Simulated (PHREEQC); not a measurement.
PHREEQC input (ion-association model, wateq4f.dat):

```
SOLUTION 1
  temp 25
  units mol/kgw
  pH 7 charge
  S(6) 0.13
  Na 0.13
  N(-3) 0.0002
  Cl 0.24
  Li 0.24
END
```

Output (species under 1e-12 mol/kgw left out):

```
Initial solution 1.

-----------------------------Solution composition------------------------------

	Elements           Molality       Moles

	Cl                2.400e-01   2.400e-01
	Li                2.400e-01   2.400e-01
	N(-3)             2.000e-04   2.000e-04
	Na                1.300e-01   1.300e-01
	S(6)              1.300e-01   1.300e-01

----------------------------Description of solution----------------------------

                                       pH  =   1.321      Charge balance
                                       pe  =   4.000
                        Activity of water  =   0.987
                 Ionic strength (mol/kgw)  =   4.622e-01
                       Mass of water (kg)  =   1.000e+00
                 Total alkalinity (eq/kg)  =  -1.298e-01
                       Temperature (°C)  =  25.00
                  Electrical balance (eq)  =  -6.732e-12
 Percent error, 100*(Cat-|An|)/(Cat+|An|)  =  -0.00
                               Iterations  =   8
                                  Total H  = 1.111430e+02
                                  Total O  = 5.602622e+01

----------------------------Distribution of species----------------------------

                                               Log       Log       Log    mole V
   Species          Molality    Activity  Molality  Activity     Gamma  cm³/mol

   H+              6.226e-02   4.775e-02    -1.206    -1.321    -0.115      0.00
   H2O             5.551e+01   9.866e-01     1.744    -0.006     0.000     18.07
Cl            2.400e-01
   Cl-             2.400e-01   1.558e-01    -0.620    -0.807    -0.188     (0)
Li            2.400e-01
   Li+             2.298e-01   1.634e-01    -0.639    -0.787    -0.148     (0)
   LiSO4-          1.016e-02   6.968e-03    -1.993    -2.157    -0.164     (0)
N(-3)         2.000e-04
   NH4+            1.763e-04   1.290e-04    -3.754    -3.889    -0.136     (0)
   NH4SO4-         2.367e-05   1.624e-05    -4.626    -4.790    -0.164     (0)
   NH3             1.540e-12   1.540e-12   -11.813   -11.813     0.000     (0)
Na            1.300e-01
   Na+             1.238e-01   8.796e-02    -0.907    -1.056    -0.148     (0)
   NaSO4-          6.185e-03   4.307e-03    -2.209    -2.366    -0.157     (0)
S(6)          1.300e-01
   HSO4-           6.754e-02   4.536e-02    -1.170    -1.343    -0.173     (0)
   SO4-2           4.609e-02   9.769e-03    -1.336    -2.010    -0.674     (0)
   LiSO4-          1.016e-02   6.968e-03    -1.993    -2.157    -0.164     (0)
   NaSO4-          6.185e-03   4.307e-03    -2.209    -2.366    -0.157     (0)
   NH4SO4-         2.367e-05   1.624e-05    -4.626    -4.790    -0.164     (0)

------------------------------Saturation indices-------------------------------

  Phase               SI** log IAP   log K(298 K,   1 atm)

  H2(g)           -10.64    -13.79   -3.15  H2
  H2O(g)           -1.52     -0.01    1.51  H2O
  Halite           -3.45     -1.86    1.58  NaCl
  Mirabilite       -3.07     -4.18   -1.11  Na2SO4:10H2O
  NH3(g)          -13.58    -11.81    1.77  NH3
  O2(g)           -61.92    -64.81   -2.89  O2
  Thenardite       -3.94     -4.12   -0.18  Na2SO4

**For a gas, SI = log10(fugacity). Fugacity = pressure * phi / 1 atm.
  For ideal gases, phi = 1.
```

Precipitation was switched off in this run. Rows of some solids may be left out of the saturation table. The pe isn't typed and stays at its default of 4, so the indices of metals, sulfur and redox gases mean little.
